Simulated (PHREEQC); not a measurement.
PHREEQC input (ion-association model, wateq4f.dat):

```
SOLUTION 1
  temp 30
  units mol/kgw
  pH 7 charge
  As(5) 0.0008
  Cl 0.00092
END
```

Output (species under 1e-08 mol/kgw left out):

```
Initial solution 1.

-----------------------------Solution composition------------------------------

	Elements           Molality       Moles

	As(5)             8.000e-04   8.000e-04
	Cl                9.200e-04   9.200e-04

----------------------------Description of solution----------------------------

                                       pH  =   2.831      Charge balance
                                       pe  =   4.000
                        Activity of water  =   1.000
                 Ionic strength (mol/kgw)  =   1.538e-03
                       Mass of water (kg)  =   1.000e+00
                 Total alkalinity (eq/kg)  =  -1.720e-03
                       Temperature (°C)  =  30.00
                  Electrical balance (eq)  =   8.548e-16
 Percent error, 100*(Cat-|An|)/(Cat+|An|)  =   0.00
                               Iterations  =  10
                                  Total H  = 1.110158e+02
                                  Total O  = 5.550942e+01

----------------------------Distribution of species----------------------------

                                               Log       Log       Log    mole V
   Species          Molality    Activity  Molality  Activity     Gamma  cm³/mol

   H+              1.538e-03   1.475e-03    -2.813    -2.831    -0.018      0.00
   H2O             5.551e+01   9.999e-01     1.744    -0.000     0.000     18.09
As(5)         8.000e-04
   H2AsO4-         6.177e-04   5.910e-04    -3.209    -3.228    -0.019     (0)
   H3AsO4          1.823e-04   1.823e-04    -3.739    -3.739     0.000     (0)
   HAsO4-2         3.379e-08   2.832e-08    -7.471    -7.548    -0.077     (0)
Cl            9.200e-04
   Cl-             9.200e-04   8.800e-04    -3.036    -3.055    -0.019     (0)

------------------------------Saturation indices-------------------------------

  Phase               SI** log IAP   log K(303 K,   1 atm)

  As2O5(cr)       -15.61     -7.48    8.14  As2O5
  H2(g)           -13.66    -16.83   -3.17  H2
  H2O(g)           -1.38     -0.00    1.38  H2O
  O2(g)           -54.20    -57.13   -2.93  O2

**For a gas, SI = log10(fugacity). Fugacity = pressure * phi / 1 atm.
  For ideal gases, phi = 1.
```

No solid was allowed to form. Complexes and solids missing from the database can't appear. Rows of some solids may be left out of the saturation table. The pe isn't typed and stays at its default of 4, so the indices of metals, sulfur and redox gases mean little.
